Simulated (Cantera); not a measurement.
Source: NASA polynomial tables (part measured, part estimated), evaluated in Cantera. Values are per mole of reaction as written; species without (g) are pure solids or liquids, kept so even where they would boil at 1 bar.

Between 300 and 1100 K, where is each reaction favourable under standard conditions?
- 2 NH₃(g) + Cr₂O₃ + O₃(g) → 6 OH(g) + 2 CrN


- 2 NH₃(g) + Cr₂O₃ + O₃(g) → 6 OH(g) + 2 CrN: ΔG° is 945 kJ at 300 K and 548 kJ at 1100 K; it stays positive (K < 1). ΔH° is 1098 kJ and ΔS° 500 J/K at 1100 K.
